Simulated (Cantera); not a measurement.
**Stirred combustor or abatement burner**

A perfectly stirred reactor is fed with C₂H₆ : O₂ : N₂ = 1 : 3.18 : 12 (molar parts), equivalence ratio 1.1, at 1.01 bar; it is adiabatic with a 325 K inlet, and is followed from long to short residence time, starting on the burning branch (τ in s: 0.37, 0.12, 0.038, 0.012, 0.0039, 0.0013, 0.0004, 0.00013, 4.2e-05).

Model: GRI-Mech 3.0 (53 species, 325 reactions), integrated in Cantera.

| τ (s) | T (K) | x C₂H₆ | x O₂ | x OH | x HCN | x H₂O₂ | x C₂H | x H |
|---|---|---|---|---|---|---|---|---|
| 0.37 | 2257 | 6.92e-8 | 0.00107 | 0.00240 | 3.62e-7 | 2.43e-8 | 2.59e-9 | 0.00103 |
| 0.12 | 2245 | 2.04e-7 | 0.00157 | 0.00291 | 6.92e-7 | 3.26e-8 | 7.12e-9 | 0.00132 |
| 0.038 | 2221 | 6.00e-7 | 0.00259 | 0.00374 | 1.08e-6 | 4.76e-8 | 1.79e-8 | 0.00189 |
| 0.012 | 2182 | 1.70e-6 | 0.00429 | 0.00483 | 1.45e-6 | 7.04e-8 | 3.90e-8 | 0.00291 |
| 0.0039 | 2129 | 4.59e-6 | 0.00656 | 0.00595 | 1.82e-6 | 1.02e-7 | 7.12e-8 | 0.00448 |
| 0.0013 | 2067 | 1.21e-5 | 0.00925 | 0.00681 | 2.37e-6 | 1.44e-7 | 1.17e-7 | 0.00652 |
| 0.00040 | 1995 | 3.67e-5 | 0.0129 | 0.00716 | 3.66e-6 | 2.03e-7 | 2.03e-7 | 0.00868 |
| 0.00013 | 1912 | 0.000132 | 0.0195 | 0.00622 | 7.33e-6 | 2.85e-7 | 4.17e-7 | 0.00894 |
| 4.2e-5 | 325 | 0.0618 | 0.197 | <1e-12 | <1e-12 | <1e-12 | <1e-12 | <1e-12 |
x: mole fraction; the columns are a selection and need not sum to one.
